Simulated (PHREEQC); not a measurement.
Solution (25 °C): 0.24 mol MgSO4, 0.0054 mol SrCl2 and 1 mol LiCl per kg of water. Closed to the air; pH follows from the charge balance.

The numbers come from PHREEQC with the ion-association model, phreeqc.dat.

Each row changes one thing in this solution. Precipitation was switched off in this run.

```json
[
 {"case": "as made", "pH": "6.50", "ionic strength (mol/kgw)": "1.49", "Sr+2 (mol/kgw)": "0.00388"},
 {"case": "MgSO4 from 0.24 to 0.024 mol/kgw", "pH": "6.75", "ionic strength (mol/kgw)": "1.08", "Sr+2 (mol/kgw)": "0.00506"},
 {"case": "0.031 mol/kgw Mn(NO3)2 added", "pH": "6.42", "ionic strength (mol/kgw)": "1.55", "Sr+2 (mol/kgw)": "0.00392"},
 {"case": "diluted 5-fold with water", "pH": "6.76", "ionic strength (mol/kgw)": "0.323", "Sr+2 (mol/kgw)": "0.000806"},
 {"case": "MgSO4 left out", "pH": "6.95", "ionic strength (mol/kgw)": "1.02", "Sr+2 (mol/kgw)": "0.00540"},
 {"case": "LiCl left out", "pH": "6.70", "ionic strength (mol/kgw)": "0.406", "Sr+2 (mol/kgw)": "0.00265"},
 {"case": "0.11 mol/kgw HNO3 added", "pH": "1.33", "ionic strength (mol/kgw)": "1.59", "Sr+2 (mol/kgw)": "0.00416"},
 {"case": "temperature from 25 to 5 °C", "pH": "6.85", "ionic strength (mol/kgw)": "1.55", "Sr+2 (mol/kgw)": "0.00395"},
 {"case": "0.7 mol/kgw HCl added", "pH": "0.39", "ionic strength (mol/kgw)": "2.18", "Sr+2 (mol/kgw)": "0.00483"}
]
```

The ionic strength passes 0.7 mol/kgw, the rough limit of the ion-association models, in as made; MgSO4 from 0.24 to 0.024 mol/kgw; 0.031 mol/kgw Mn(NO3)2 added; MgSO4 left out; 0.11 mol/kgw HNO3 added; temperature from 25 to 5 °C; 0.7 mol/kgw HCl added. Some of these states are supersaturated (in Celestite, for instance). Away from 25 °C the constants follow the database's enthalpies or fits; those with neither stay at their 25 °C values.
